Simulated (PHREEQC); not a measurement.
A PHREEQC input (ion-association model, wateq4f.dat):

```
SOLUTION 1
  temp 25
  units mg/L
  pH 6.55 charge
  pe 12.1
  Na 0.427
  K 1e-06
  Ca 0.181
  Mg 0.0994
  Cl 0.396
  S(6) 0.346 as SO4
  Alkalinity 1.19 as HCO3
  Ni 0.0439
  Sr 0.0778
  Li 0.000218
END
USE solution 1
EQUILIBRIUM_PHASES 1
  Celestite 0 0
  CO2(g) -2 10
END
```

It stops with these messages:

```
ERROR: pH adustment cannot attain charge balance when alkalinity is fixed.
ERROR: Program terminating due to input errors.
```

The fault: pH asked from the charge balance while alkalinity is fixed. The line should read `pH 6.55` where the input has `pH 6.55 charge`. With the mend the run ends at pH 5.22 and ionic strength 5.83e-5 mol/kgw.
